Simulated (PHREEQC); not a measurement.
A made-up water analysis in mmol/kgw, 65 °C, pH 6.25, pe 2.1:

| constituent | mmol/kgw |
|---|---|
| Na | 110 |
| K | 0.144 |
| Ca | 1.01 |
| Mg | 8.65 |
| Cl | 135 |
| S(6) | 0.666 |
| Alkalinity (meq/kgw) | 0.00186 |
| Ba | 0.02 |

Valence states are taken as typed.

All values are PHREEQC results (ion-association model, wateq4f.dat), not measurements.

```
quantity                     before     after
-------------------------  --------  --------
SO4-2 (mol/kgw)            0.000383  0.000383
MgSO4 (mol/kgw)            0.000192  0.000192
NaSO4- (mol/kgw)            7.99e-5   7.99e-5
CaSO4 (mol/kgw)             1.02e-5   1.02e-5
HCO3- (mol/kgw)             1.56e-6   3.26e-6
CO2 (mol/kgw)               1.27e-6   2.66e-6
SI of Barite (BaSO4)          +0.43     +0.43
SI of Gypsum (CaSO4:2H2O)     -2.75     -2.75
```

Task: What was changed between the two runs?
A) Alkalinity from 0.00186 to 0.00372 mmol/kgw
B) all concentrations times 4 at the same typed pH
C) temperature from 65 to 60 °C at the same typed pH

Result: A, Alkalinity from 0.00186 to 0.00372 mmol/kgw

No solid was allowed to form. Some of these states are supersaturated (in Barite, for instance). At this temperature some constants are extrapolated from 25 °C, and those without enthalpy data are left unchanged.
